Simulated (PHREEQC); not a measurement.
Solution (25 °C): 0.021 mol HCl, 0.0075 mol ZnSO4 and 0.00023 mol CuCl2 per kg of water. Closed to the air; pH follows from the charge balance.

The numbers come from PHREEQC with the ion-association model, wateq4f.dat.

Each row changes one thing in this solution. No solid was allowed to form.

```
case                                          pH  ionic strength (mol/kgw)  Zn+2 (mol/kgw)  SO4-2 (mol/kgw)  HSO4- (mol/kgw)  ZnSO4 (mol/kgw)  SI of Goslarite (ZnSO4:7H2O)  SI of Chalcanthite (CuSO4:5H2O)
------------------------------------------  ----  ------------------------  --------------  ---------------  ---------------  ---------------  ----------------------------  -------------------------------
as made                                     1.81                    0.0405         0.00612          0.00330          0.00294          0.00117                         -3.34                            -4.16
diluted 10-fold with water                  2.73                   0.00476        0.000692         0.000604          8.88e-5          5.50e-5                         -4.67                            -5.50
HCl replaced by SrCl2 at the same molality  5.58                    0.0792         0.00618          0.00402          5.15e-7         0.000980                    (withheld)                            -4.24
HCl from 0.021 to 0.0315 mol/kgw            1.62                    0.0504      (withheld)       (withheld)          0.00368         0.000918                         -3.45                            -4.27
0.00082 mol/kgw HNO3 added                  1.79                    0.0413         0.00614          0.00326          0.00300          0.00114                         -3.35                            -4.17
temperature from 25 to 85 °C                1.87                    0.0356         0.00552          0.00152          0.00530       (withheld)                         -4.17                            -4.79
ZnSO4 from 0.0075 to 0.0015 mol/kgw         1.75                (withheld)         0.00139         0.000675         0.000748          6.75e-5                         -4.58                            -4.71
HCl replaced by FeCl2 at the same molality  5.53                    0.0788         0.00615          0.00413          5.99e-7          0.00101                         -3.40                            -4.23
0.0011 mol/kgw NaHCO3 added                 1.83                    0.0406         0.00610          0.00337          0.00283          0.00119                         -3.33                            -4.16
```

Task: Complete the blanks.

Result: 
- HCl replaced by SrCl2 at the same molality, SI of Goslarite (ZnSO4:7H2O): -3.41
- HCl from 0.021 to 0.0315 mol/kgw, Zn+2 (mol/kgw): 0.00630
- HCl from 0.021 to 0.0315 mol/kgw, SO4-2 (mol/kgw): 0.00284
- temperature from 25 to 85 °C, ZnSO4 (mol/kgw): 0.000647
- ZnSO4 from 0.0075 to 0.0015 mol/kgw, ionic strength (mol/kgw): 0.0258

Some of these states are supersaturated (in Celestite, for instance). Away from 25 °C the constants follow the database's enthalpies or fits; those with neither stay at their 25 °C values.
